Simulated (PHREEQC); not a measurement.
PHREEQC input (ion-association model, phreeqc.dat):

```
SOLUTION 1
  temp 25
  units mol/kgw
  pH 7 charge
  S(6) 0.0024
  Cl 0.2
  Mg 0.1
END
```

Output (species under 1e-12 mol/kgw left out):

```
Initial solution 1.

-----------------------------Solution composition------------------------------

	Elements           Molality       Moles

	Cl                2.000e-01   2.000e-01
	Mg                1.000e-01   1.000e-01
	S(6)              2.400e-03   2.400e-03

----------------------------Description of solution----------------------------

                                       pH  =   2.435      Charge balance
                                       pe  =   4.000
    Specific Conductance (µS/cm,  25°C)  = 18839
                        Density (g/cm³)  =   1.00508
                               Volume (L)  =   1.00466
                        Activity of water  =   0.995
                 Ionic strength (mol/kgw)  =   3.012e-01
                       Mass of water (kg)  =   1.000e+00
                 Total alkalinity (eq/kg)  =  -4.800e-03
                       Temperature (°C)  =  25.00
                  Electrical balance (eq)  =   2.569e-11
 Percent error, 100*(Cat-|An|)/(Cat+|An|)  =   0.00
                               Iterations  =   8
                                  Total H  = 1.110172e+02
                                  Total O  = 5.551582e+01

----------------------------Distribution of species----------------------------

                                               Log       Log       Log    mole V
   Species          Molality    Activity  Molality  Activity     Gamma  cm³/mol

   H+              4.696e-03   3.673e-03    -2.328    -2.435    -0.107      0.00
   OH-             4.070e-12   2.741e-12   -11.390   -11.562    -0.172     -3.29
   H2O             5.551e+01   9.948e-01     1.744    -0.002     0.000     18.07
Cl            2.000e-01
   Cl-             2.000e-01   1.371e-01    -0.699    -0.863    -0.164     18.55
Mg            1.000e-01
   Mg+2            9.855e-02   3.103e-02    -1.006    -1.508    -0.502    -20.77
   MgSO4           1.446e-03   1.550e-03    -2.840    -2.810     0.030      5.84
   MgOH+           4.105e-11   3.051e-11   -10.387   -10.516    -0.129     (0)
S(6)          2.400e-03
   MgSO4           1.446e-03   1.550e-03    -2.840    -2.810     0.030      5.84
   SO4-2           8.502e-04   2.131e-04    -3.071    -3.671    -0.601     16.47
   HSO4-           1.038e-04   7.610e-05    -3.984    -4.119    -0.135     40.74

------------------------------Saturation indices-------------------------------

  Phase               SI** log IAP   log K(298 K,   1 atm)

  H2(g)           -12.92    -16.02   -3.10  H2
  H2O(g)           -1.51     -0.00    1.50  H2O
  O2(g)           -57.45    -60.34   -2.89  O2

**For a gas, SI = log10(fugacity). Fugacity = pressure * phi / 1 atm.
  For ideal gases, phi = 1.
```

This is a speciation only: nothing precipitates in the calculation. Complexes and solids missing from the database can't appear. Rows of some solids may be left out of the saturation table. The pe isn't typed and stays at its default of 4, so the indices of metals, sulfur and redox gases mean little.
